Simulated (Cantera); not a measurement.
A freely propagating, adiabatic, planar premixed flame of C2H6 : O2 : N2 = 1 : 3.5 : 12.2 (molar parts), equivalence ratio 1.0, unburnt at 600 K and 2.10 bar; mixture-averaged transport, grid criteria slope 0.08 and curve 0.16, no radiation.

Detailed kinetics in Cantera: GRI-Mech 3.0 (53 species, 325 reactions). Burning velocities carry a grid error of a few per cent, more on coarse grids.

Q: How do the results move with these cheaper or finer settings: unity-Lewis-number transport; multicomponent transport; multicomponent+Soret transport; grid criteria slope 0.5, curve 1; grid criteria slope 0.25, curve 0.5; grid criteria slope 0.03, curve 0.06?

A: 
```
setting                               laminar burning velocity  thermal thickness  peak x(CO)  peak x(CH3)  grid points
------------------------------------  ------------------------  -----------------  ----------  -----------  -----------
as above                                              134 cm/s           0.143 mm      0.0674      0.00350          153
unity-Lewis-number transport                          100 cm/s           0.163 mm      0.0604      0.00245          148
multicomponent transport                              134 cm/s           0.145 mm      0.0676      0.00351          153
multicomponent+Soret transport                        133 cm/s           0.145 mm      0.0675      0.00345          153
grid criteria slope 0.5, curve 1                      153 cm/s           0.157 mm      0.0692      0.00347           36
grid criteria slope 0.25, curve 0.5                   141 cm/s           0.148 mm      0.0679      0.00348           63
grid criteria slope 0.03, curve 0.06                  132 cm/s           0.141 mm      0.0672      0.00348          374
```
The base run took roughly 12 core-seconds.
Unity Lewis numbers drop preferential diffusion, which matters most where H2 and H carry the flame; Soret adds thermal diffusion.
